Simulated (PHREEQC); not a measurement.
Predominance of Cu at 40 °C: total Cu 0.0007 mol/kgw, in an inert sodium salt; pH is set by adding NaOH or an inert acid, and the ionic strength runs from 0.10 to 0.92 mol/kgw over the map. No CO2 enters from the air. The second axis is log10 of total C(4) in mol/kgw; Cu is present as Cu(2), under 0.21 atm of O2. Only these solids could form: Tenorite, Malachite.  Each point names the form that holds most of the Cu.

Equilibrium calculation in PHREEQC: ion-association model, wateq4f.dat.

```
log total C(4) | pH from 1 to 13 in steps of 1
    -1 | bbbbbcccaaaaa
  -1.5 | bbbbbcccaaaaa
    -2 | bbbbbccaaaaaa
  -2.5 | bbbbbccaaaaaa
    -3 | bbbbbcaaaaaaa
  -3.5 | bbbbbaaaaaaaa
    -4 | bbbbbaaaaaaaa
  -4.5 | bbbbbaaaaaaaa
    -5 | bbbbbaaaaaaaa
  -5.5 | bbbbbaaaaaaaa
    -6 | bbbbbaaaaaaaa
  -6.5 | bbbbbaaaaaaaa
    -7 | bbbbbaaaaaaaa
```

Key: a = Tenorite (solid), b = Cu+2, c = Malachite (solid).

Phases and species missing from the database can't appear, and slow reactions may keep a real system off this map. Away from 25 °C the constants follow the database's enthalpies or fits; those with neither stay at their 25 °C values.
